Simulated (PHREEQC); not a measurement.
PHREEQC input (ion-association model, wateq4f.dat):

```
SOLUTION_MASTER_SPECIES
  Tma  Tma+  0  Tma  74.145  # tetramethylammonium, taken as a free cation
SOLUTION_SPECIES
  Tma+ = Tma+
    -log_k 0
    -gamma 4.0 0
SOLUTION 1
  temp 90
  units mol/kgw
  pH 7 charge
  Tma 0.26
END
```

Output:

```
Initial solution 1.

-----------------------------Solution composition------------------------------

	Elements           Molality       Moles

	Tma               2.600e-01   2.600e-01

----------------------------Description of solution----------------------------

                                       pH  =  11.664      Charge balance
                                       pe  =   4.000
                        Activity of water  =   0.991
                 Ionic strength (mol/kgw)  =   2.600e-01
                       Mass of water (kg)  =   1.000e+00
                 Total alkalinity (eq/kg)  =   2.600e-01
                       Temperature (°C)  =  90.00
                  Electrical balance (eq)  =  -7.860e-11
 Percent error, 100*(Cat-|An|)/(Cat+|An|)  =  -0.00
                               Iterations  =   7
                                  Total H  = 1.112724e+02
                                  Total O  = 5.576622e+01

----------------------------Distribution of species----------------------------

                                               Log       Log       Log    mole V
   Species          Molality    Activity  Molality  Activity     Gamma  cm³/mol

   OH-             2.600e-01   1.696e-01    -0.585    -0.771    -0.186     (0)
   H+              2.838e-12   2.170e-12   -11.547   -11.664    -0.116      0.00
   H2O             5.551e+01   9.912e-01     1.744    -0.004     0.000     18.66
H(0)          3.691e-35
   H2              1.846e-35   1.960e-35   -34.734   -34.708     0.026     (0)
O(0)          3.353e-06
   O2              1.677e-06   1.780e-06    -5.776    -5.750     0.026     (0)
Tma           2.600e-01
   Tma+            2.600e-01   1.733e-01    -0.585    -0.761    -0.176     (0)

------------------------------Saturation indices-------------------------------

  Phase               SI** log IAP   log K(363 K,   1 atm)

  H2(g)           -31.33    -34.71   -3.38  H2
  H2O(g)           -0.13     -0.00    0.13  H2O
  O2(g)            -2.64     -5.75   -3.11  O2

**For a gas, SI = log10(fugacity). Fugacity = pressure * phi / 1 atm.
  For ideal gases, phi = 1.
```

Precipitation was switched off in this run. (CH3)4N+ isn't in the database: it is added as a free cation with an ion size of 4 Å. Away from 25 °C the constants follow the database's enthalpies or fits; those with neither stay at their 25 °C values. Rows of some solids may be left out of the saturation table. The pe isn't typed and stays at its default of 4, so the indices of metals, sulfur and redox gases mean little. Solids whose constants lack an enthalpy keep their 25 °C log K in the table.
